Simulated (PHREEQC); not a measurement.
Spent oxide etchant

A solution holds 0.0013 mol/kgw NH4HF2, 0.014 mol/kgw H2SiF6, 0.013 mol/kgw H3AsO4 and 5.94e-05 mol/kgw HCl, at 25 °C. It is in equilibrium with CO2 at log p = -3.5 (atm). Otherwise closed; pH follows from the charge balance.

Computed with PHREEQC (ion-association model, wateq4f.dat).

No solid was allowed to form.

Task: Estimate the pH, ionic strength.

Result: pH 1.61; ionic strength 0.0430 mol/kgw.

Task: In which forms is F present?

Result: SiF6-2 93 %, HF 6.8 % of the F.

Examples of supersaturated solids here: Quartz (slow to form), Chalcedony (slow to form). Others may be too. SiF6-2 is the database's only silicon fluoride.
